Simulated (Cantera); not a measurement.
An adiabatic, constant-pressure homogeneous reactor starts with 7.13 % C2H4, 19.5 % O2, 73.4 % N2, equivalence ratio 1.1, at 975 K and 10.0 bar.

Detailed kinetics in Cantera: GRI-Mech 3.0 (53 species, 325 reactions). GRI-Mech 3.0 was tuned for natural gas; its chemistry of ethylene as a main component is partial and can be far from experiment. Below about 1000 K GRI-Mech 3.0 lacks low-temperature oxidation paths.

Question: Predict: time of steepest temperature rise; temperature at 0.700 s; equilibrium temperature; x(O2) at 0.700 s; x(H2) at 0.700 s; x(NO2) at 0.700 s; x(H2O2) at 0.700 s; x(N2O) at 0.700 s.

Answer: 
| Quantity | Value |
|---|---|
| time of steepest temperature rise | 0.120 s |
| temperature at 0.700 s | 2789 K |
| equilibrium temperature | 2789 K |
| x(O2) at 0.700 s | 0.00641 (gas-phase equilibrium 0.00641) |
| x(H2) at 0.700 s | 0.0101 (gas-phase equilibrium 0.0101) |
| x(NO2) at 0.700 s | 2.25e-6 (gas-phase equilibrium 2.25e-6) |
| x(H2O2) at 0.700 s | 3.80e-7 (gas-phase equilibrium 3.80e-7) |
| x(N2O) at 0.700 s | 1.01e-6 (gas-phase equilibrium 1.01e-6) |
